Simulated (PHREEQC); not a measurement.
PHREEQC input (ion-association model, phreeqc.dat):

```
SOLUTION 1
  temp 20
  units mmol/kgw
  pH 7 charge
  S(6) 11.4
  Cu(2) 6.6
  Mg 2.3
END
```

Output (species under 1e-08 mol/kgw left out):

```
Initial solution 1.

-----------------------------Solution composition------------------------------

	Elements           Molality       Moles

	Cu(2)             6.600e-03   6.600e-03
	Mg                2.300e-03   2.300e-03
	S(6)              1.140e-02   1.140e-02

----------------------------Description of solution----------------------------

                                       pH  =   2.491      Charge balance
                                       pe  =   4.000
    Specific Conductance (µS/cm,  20°C)  = 2407
                        Density (g/cm³)  =   0.99974
                               Volume (L)  =   1.00183
                        Activity of water  =   1.000
                 Ionic strength (mol/kgw)  =   2.979e-02
                       Mass of water (kg)  =   1.000e+00
                 Total alkalinity (eq/kg)  =  -5.000e-03
                       Temperature (°C)  =  20.00
                  Electrical balance (eq)  =   4.854e-14
 Percent error, 100*(Cat-|An|)/(Cat+|An|)  =   0.00
                               Iterations  =   9
                                  Total H  = 1.110174e+02
                                  Total O  = 5.555182e+01

----------------------------Distribution of species----------------------------

                                               Log       Log       Log    mole V
   Species          Molality    Activity  Molality  Activity     Gamma  cm³/mol

   H+              3.690e-03   3.230e-03    -2.433    -2.491    -0.058      0.00
   H2O             5.551e+01   9.996e-01     1.744    -0.000     0.000     18.05
Cu(2)         6.600e-03
   Cu+2            4.633e-03   2.542e-03    -2.334    -2.595    -0.261    -26.20
   CuSO4           1.967e-03   1.980e-03    -2.706    -2.703     0.003     12.42
Mg            2.300e-03
   Mg+2            1.594e-03   8.751e-04    -2.798    -3.058    -0.260    -21.26
   MgSO4           7.063e-04   7.112e-04    -3.151    -3.148     0.003      5.63
S(6)          1.140e-02
   SO4-2           7.417e-03   3.952e-03    -2.130    -2.403    -0.273     14.31
   CuSO4           1.967e-03   1.980e-03    -2.706    -2.703     0.003     12.42
   HSO4-           1.310e-03   1.115e-03    -2.883    -2.953    -0.070     40.03
   MgSO4           7.063e-04   7.112e-04    -3.151    -3.148     0.003      5.63

------------------------------Saturation indices-------------------------------

  Phase               SI** log IAP   log K(293 K,   1 atm)

  H2(g)           -13.02    -16.11   -3.09  H2
  H2O(g)           -1.63     -0.00    1.63  H2O
  O2(g)           -58.95    -61.80   -2.85  O2

**For a gas, SI = log10(fugacity). Fugacity = pressure * phi / 1 atm.
  For ideal gases, phi = 1.
```

No solid was allowed to form. Rows of some solids may be left out of the saturation table. The pe isn't typed and stays at its default of 4, so the indices of metals, sulfur and redox gases mean little.
